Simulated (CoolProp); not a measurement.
The fluid at 298.15 K and 15 MPa flows at 0.15 m/s in a round tube of 100 mm bore and 0.25 µm roughness, fully developed (64/Re and Nu = 3.66 if laminar; Colebrook and Gnielinski if turbulent). The same conditions are run with several fluids, on thermodynamics alone (safety and materials aside).

The numbers come from the reference Helmholtz-energy equation of state of each fluid (CHF3 (R23): Penoncello 2003; ethanol: Schroeder 2014; C3F8 (R218): Lemmon 2006; R227EA: Lemmon 2016; R13: Platzer 1990) in CoolProp. The equations of Platzer and Polt are older, rougher fits.

| fluid | Reynolds number | Darcy friction factor | pressure drop (Pa/m) | heat-transfer coefficient (W/(m² K)) | mass flow (kg/h) |
|---|---|---|---|---|---|
| CHF3 (R23) | 162000 | 0.0163 | 1.91 | 376 | 4420 |
| ethanol | 10100 | 0.0308 | 2.76 | 187 | 3380 |
| C3F8 (R218) | 85000 | 0.0186 | 3.07 | 247 | 6210 |
| R227EA | 69200 | 0.0195 | 3.23 | 260 | 6250 |
| R13 | 159000 | 0.0164 | 2.15 | 273 | 4940 |

Transport values come from each fluid's own correlations; those of C3F8 (R218), R227EA, R13 are estimates that may be off by 10 % or more.
